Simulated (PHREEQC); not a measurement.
PHREEQC input (ion-association model, phreeqc.dat):

```
SOLUTION 1
  temp 15
  units mmol/kgw
  pH 7 charge
  F 9.064
  Si 0.084
  B 0.34
  N(5) 0.042
END
```

Output (species under 1e-08 mol/kgw left out):

```
Initial solution 1.

-----------------------------Solution composition------------------------------

	Elements           Molality       Moles

	B                 3.400e-04   3.400e-04
	F                 9.064e-03   9.064e-03
	N(5)              4.200e-05   4.200e-05
	Si                8.400e-05   8.400e-05

----------------------------Description of solution----------------------------

                                       pH  =   2.629      Charge balance
                                       pe  =   4.000
    Specific Conductance (µS/cm,  15°C)  = 731
                        Density (g/cm³)  =   0.99922
                               Volume (L)  =   1.00097
                        Activity of water  =   1.000
                 Ionic strength (mol/kgw)  =   2.556e-03
                       Mass of water (kg)  =   1.000e+00
                 Total alkalinity (eq/kg)  =  -9.106e-03
                       Temperature (°C)  =  15.00
                  Electrical balance (eq)  =  -5.069e-18
 Percent error, 100*(Cat-|An|)/(Cat+|An|)  =  -0.00
                               Iterations  =  20
                                  Total H  = 1.110203e+02
                                  Total O  = 5.550640e+01

----------------------------Distribution of species----------------------------

                                               Log       Log       Log    mole V
   Species          Molality    Activity  Molality  Activity     Gamma  cm³/mol

   H+              2.472e-03   2.349e-03    -2.607    -2.629    -0.022      0.00
   H2O             5.551e+01   9.998e-01     1.744    -0.000     0.000     18.03
B             3.400e-04
   BF4-            3.088e-04   2.924e-04    -3.510    -3.534    -0.024     (0)
   BF3OH-          1.774e-05   1.679e-05    -4.751    -4.775    -0.024     (0)
   H3BO3           1.023e-05   1.024e-05    -4.990    -4.990     0.000     38.36
   BF2(OH)2-       3.175e-06   3.006e-06    -5.498    -5.522    -0.024     (0)
F             9.064e-03
   HF              5.298e-03   5.301e-03    -2.276    -2.276     0.000     11.97
   F-              1.897e-03   1.795e-03    -2.722    -2.746    -0.024     -1.49
   BF4-            3.088e-04   2.924e-04    -3.510    -3.534    -0.024     (0)
   SiF6-2          8.398e-05   6.768e-05    -4.076    -4.170    -0.094     41.84
   HF2-            3.523e-05   3.335e-05    -4.453    -4.477    -0.024     21.51
   BF3OH-          1.774e-05   1.679e-05    -4.751    -4.775    -0.024     (0)
   BF2(OH)2-       3.175e-06   3.006e-06    -5.498    -5.522    -0.024     (0)
N(5)          4.200e-05
   NO3-            4.200e-05   3.973e-05    -4.377    -4.401    -0.024     28.39
Si            8.400e-05
   SiF6-2          8.398e-05   6.768e-05    -4.076    -4.170    -0.094     41.84
   H4SiO4          1.694e-08   1.695e-08    -7.771    -7.771     0.000     53.05

------------------------------Saturation indices-------------------------------

  Phase               SI** log IAP   log K(288 K,   1 atm)

  Chalcedony       -4.10     -7.77   -3.67  SiO2
  H2(g)           -13.29    -16.36   -3.07  H2
  H2O(g)           -1.77     -0.00    1.77  H2O
  O2(g)           -60.18    -62.99   -2.81  O2
  Quartz           -3.64     -7.77   -4.13  SiO2
  SiO2(a)          -4.97     -7.77   -2.80  SiO2

**For a gas, SI = log10(fugacity). Fugacity = pressure * phi / 1 atm.
  For ideal gases, phi = 1.
```

No solid was allowed to form. SiF6-2 is the database's only silicon fluoride. Real BF4- forms and hydrolyses slowly; the run takes it at equilibrium. Rows of some solids may be left out of the saturation table. The pe isn't typed and stays at its default of 4, so the indices of metals, sulfur and redox gases mean little. The printed conductance leaves out ions that have no diffusion coefficient in the database. Solids whose constants lack an enthalpy keep their 25 °C log K in the table.
